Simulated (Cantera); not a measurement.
Cantera with NASA thermochemical tables; ideal gases at 1 bar, condensed phases pure. Values are per mole of reaction as written; species without (g) are pure solids or liquids, kept so even where they would boil at 1 bar.

4 CsOH + N₂(g) ⇌ 2 H₂O(g) + 2 NO(g) + 4 Cs(g), with ΔH° = 1671.6 kJ and ΔS° = 914.4 J/K at 300 K.

**Question.** How far is the shortcut ΔG° ≈ ΔH°(300 K) − T·ΔS°(300 K) from the full temperature-dependent value at 448, 498, 548, 598, 648, 698, 748, 798, 848, 898 K?

**Answer.** 
```csv
T (K),shortcut (kJ),full (kJ),difference (kJ),difference in log10 K,condensed phases
448,1262.0,1265.7,-3.7,0.43,CsOH(s)
498,1216.2,1223.4,-7.1,0.75,CsOH(s)
548,1170.5,1184.0,-13.5,1.29,CsOH(s)
598,1124.8,1145.7,-20.9,1.82,CsOH(l)
648,1079.1,1109.1,-30.0,2.42,CsOH(l)
698,1033.4,1073.1,-39.7,2.97,CsOH(l)
748,987.6,1037.6,-49.9,3.49,CsOH(l)
798,941.9,1002.5,-60.6,3.97,CsOH(l)
848,896.2,967.8,-71.6,4.41,CsOH(l)
898,850.5,933.5,-83.1,4.83,CsOH(l)
```
The shortcut ignores heat capacities and the phase changes listed.
